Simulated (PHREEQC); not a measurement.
Predominance of Al at 25 °C: total Al 5e-07 mol/kgw, in an inert sodium salt; pH is set by adding NaOH or an inert acid, and the ionic strength runs from 0.010 to 0.54 mol/kgw over the map. No CO2 enters from the air. The second axis is log10 of total S(6) in mol/kgw; Al is present as Al, under 0.21 atm of O2. Solids allowed: Gibbsite, Basaluminite. Others were left out.  Each point names the form that holds most of the Al.

Computed with PHREEQC (ion-association model, wateq4f.dat).

```
log total S(6) | pH from 1 to 9 in steps of 0.5
  -0.9 | c  c  c  c  c  c  c  c  c  c  b  b  b  b  d  d  d
 -1.23 | c  c  c  c  c  c  c  c  c  c  b  b  b  b  d  d  d
 -1.57 | a  c  c  c  c  c  c  c  c  b  b  b  b  b  d  d  d
  -1.9 | a  c  c  c  c  c  c  c  c  b  b  b  b  b  d  d  d
 -2.23 | a  a  c  c  c  c  c  c  c  b  b  b  b  b  d  d  d
 -2.57 | a  a  a  c  c  c  c  c  c  b  b  b  b  b  d  d  d
  -2.9 | a  a  a  a  a  c  c  c  c  b  b  b  b  b  d  d  d
 -3.23 | a  a  a  a  a  a  a  a  a  b  b  b  b  b  d  d  d
 -3.57 | a  a  a  a  a  a  a  a  a  b  b  b  b  b  d  d  d
  -3.9 | a  a  a  a  a  a  a  a  a  b  b  b  b  b  d  d  d
 -4.23 | a  a  a  a  a  a  a  a  a  b  b  b  b  b  d  d  d
 -4.57 | a  a  a  a  a  a  a  a  a  b  b  b  b  b  d  d  d
  -4.9 | a  a  a  a  a  a  a  a  a  b  b  b  b  b  d  d  d
```

Key: a = Al+3, b = Gibbsite (solid), c = AlSO4+, d = Al(OH)4-.

Phases and species missing from the database can't appear, and slow reactions may keep a real system off this map.
